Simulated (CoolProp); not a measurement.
The fluid at 323.77 K and 0.0972 MPa expands adiabatically to 0.0118 MPa with isentropic efficiency 0.8. The same conditions are run with several fluids, on thermodynamics alone (safety and materials aside).

Model: reference Helmholtz-energy equation of state of each fluid (c-C4F8 (RC318): Platzer 1990; methane: Setzmann 1991; vinyl chloride: Thol 2022; diethyl ether: Thol 2014; 1-butene: Lemmon 2005), in CoolProp. The equations of Platzer and Polt are older, rougher fits.

| fluid | work (kJ/kg) | final temperature (K) | final density (kg/m³) |
|---|---|---|---|
| c-C4F8 (RC318) | … | … | 0.962 |
| methane | 223 | … | … |
| vinyl chloride | … | 248.8 | 0.358 |
| diethyl ether | 55.9 | 287.4 | 0.368 |
| 1-butene | 72.3 | … | … |

### Question
Complete the blanks.

### Answer

- c-C4F8 (RC318), work (kJ/kg): 21.3
- c-C4F8 (RC318), final temperature (K): 296.2
- methane, final temperature (K): 221.4
- methane, final density (kg/m³): 0.103
- vinyl chloride, work (kJ/kg): 61.2
- 1-butene, final temperature (K): 274.5
- 1-butene, final density (kg/m³): 0.291
